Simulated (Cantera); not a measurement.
Cantera with NASA thermochemical tables; ideal gases at 1 bar, condensed phases pure. Values are per mole of reaction as written; species without (g) are pure solids or liquids, kept so even where they would boil at 1 bar. NbO: taken at fixed stoichiometry.

Task: Between 1175 and 1475 K, where is each reaction favourable under standard conditions?
- 3 NbO2 = Nb2O5 + NbO

Result: 
- 3 NbO2 = Nb2O5 + NbO: ΔG° is 48 kJ at 1175 K and 52 kJ at 1475 K; it stays positive (K < 1). ΔH° is 34 kJ and ΔS° -12 J/K at 1475 K.
